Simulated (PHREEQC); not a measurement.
Part of a PHREEQC output (ion-association model, phreeqc.dat) (species under 1e-09 mol/kgw left out):

```
Initial solution 1.

-----------------------------Solution composition------------------------------

	Elements           Molality       Moles

	Al                2.600e-04   2.600e-04
	Na                1.100e-02   1.100e-02
	S(6)              1.689e-02   1.689e-02

----------------------------Description of solution----------------------------

                                       pH  =   1.909      Charge balance
                                       pe  =   4.000
    Specific Conductance (µS/cm,  35°C)  = 7819
                        Density (g/cm³)  =   0.99547
                               Volume (L)  =   1.00646
                        Activity of water  =   0.999
                 Ionic strength (mol/kgw)  =   3.397e-02
                       Mass of water (kg)  =   1.000e+00
                 Total alkalinity (eq/kg)  =  -2.200e-02
                       Temperature (°C)  =  35.00
                  Electrical balance (eq)  =   1.767e-13
 Percent error, 100*(Cat-|An|)/(Cat+|An|)  =   0.00
                               Iterations  =  13
                                  Total H  = 1.110344e+02
                                  Total O  = 5.557378e+01

----------------------------Distribution of species----------------------------

                                               Log       Log       Log    mole V
   Species          Molality    Activity  Molality  Activity     Gamma  cm³/mol

   H+              1.421e-02   1.232e-02    -1.848    -1.909    -0.062      0.00
   H2O             5.551e+01   9.993e-01     1.744    -0.000     0.000     18.12
Al            2.600e-04
   AlSO4+          1.940e-04   1.632e-04    -3.712    -3.787    -0.075     (0)
   Al+3            3.761e-05   1.044e-05    -4.425    -4.981    -0.557    -42.14
   Al(SO4)2-       2.797e-05   2.353e-05    -4.553    -4.628    -0.075     (0)
   AlHSO4+2        3.954e-07   1.972e-07    -6.403    -6.705    -0.302     (0)
   AlOH+2          3.088e-08   1.591e-08    -7.510    -7.798    -0.288    -27.70
Na            1.100e-02
   Na+             1.075e-02   9.069e-03    -1.969    -2.042    -0.074     -0.81
   NaSO4-          2.487e-04   2.107e-04    -3.604    -3.676    -0.072     14.71
S(6)          1.689e-02
   SO4-2           8.596e-03   4.360e-03    -2.066    -2.361    -0.295     16.11
   HSO4-           7.795e-03   6.551e-03    -2.108    -2.184    -0.076     40.97
   NaSO4-          2.487e-04   2.107e-04    -3.604    -3.676    -0.072     14.71
   AlSO4+          1.940e-04   1.632e-04    -3.712    -3.787    -0.075     (0)
   Al(SO4)2-       2.797e-05   2.353e-05    -4.553    -4.628    -0.075     (0)
   AlHSO4+2        3.954e-07   1.972e-07    -6.403    -6.705    -0.302     (0)

------------------------------Saturation indices-------------------------------

  Phase               SI** log IAP   log K(308 K,   1 atm)

  Al(OH)3(a)       -9.42      0.75   10.17  Al(OH)3
  Gibbsite         -6.82      0.75    7.57  Al(OH)3
  H2(g)           -11.89    -15.01   -3.12  H2
  H2O(g)           -1.26     -0.00    1.26  H2O
  O2(g)           -56.28    -59.24   -2.96  O2

**For a gas, SI = log10(fugacity). Fugacity = pressure * phi / 1 atm.
  For ideal gases, phi = 1.
```

Question: What share of the S does its main species hold, and what mean charge does dissolved S carry?

Answer: SO4-2 holds 51 % of the S; over all its species the charge per S is -1.48.

This is a speciation only: nothing precipitates in the calculation. Rows of some solids may be left out of the saturation table. The pe isn't typed and stays at its default of 4, so the indices of metals, sulfur and redox gases mean little. Solids whose constants lack an enthalpy keep their 25 °C log K in the table.
